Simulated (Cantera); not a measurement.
Charge: 1 mol CHF3, 0.12 mol HCl, 0.4 mol H2, held at 2575 °C and 1.00 Torr.

Method: chemical equilibrium by Gibbs-energy minimisation in Cantera with the NASA 1993 tables (ideal gas, pure condensed phases). Candidate condensed phases: C, C6H6, C7H8, C8H18; 118 gas species. Kinetics and transport are ignored.

Base state: HF 0.501, F 0.330, H 0.0493, C3 0.0424, Cl 0.0341, CF 0.0273, C 0.00829, C2 0.00418 (mole fractions); condensed: C(graphite).

**Question.** What changes in the equilibrium state with this change: H2 from 0.4 to 0.74 mol?

**Answer.** 
```tsv
species	before	after
HF	0.501	0.599
F	0.330	0.195
H	0.0493	0.0999
CF	0.0273	0.0161
Cl	0.0341	0.0318
C3	0.0424	0.0424
H2	0.000347	0.00142
C2H2 (acetylene)	1.36e-5	5.56e-5
CF2	0.00192	0.000670
C2H	0.000263	0.000533
C(graphite), mol	0.386	0.391
```
